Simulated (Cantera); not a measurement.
Input: 1 mol SiC, 0.22 mol H₂O, 5.7 mol H₂.

Cantera equilibrium calculation (NASA polynomials, part measured and part estimated; ideal gas, pure solids and liquids). Candidate condensed phases: C, C₆H₆, C₇H₈, C₈H₁₈, H₂O, Si, SiC, SiO₂; 123 gas species. Mutual solubility and eutectic melting of coexisting phases are not modelled. The tables hold silica as quartz up to 1696 K and as liquid above; real silica turns to tridymite and cristobalite and melts near 1996 K. Gases not in the tables: Si(OH)₄. Kinetics and transport are ignored.

What condenses at these points (T in K, P in Pa): (1173, 1000); (1123, 1); (1423, 1); (1073, 1000000); (1273, 100000); (1473, 1000)?


| T (K) | P in Pa | condensed phases | Si condensed (%) |
|---|---|---|---|
| 1173 | 1000 | C + SiC + SiO₂ | 100.0 |
| 1123 | 1 | SiC + SiO₂ | 99.6 |
| 1423 | 1 | SiC | 89.0 |
| 1073 | 1000000 | SiC + SiO₂ | 100.0 |
| 1273 | 100000 | C + SiC + SiO₂ | 100.0 |
| 1473 | 1000 | SiC + SiO₂ | 93.0 |
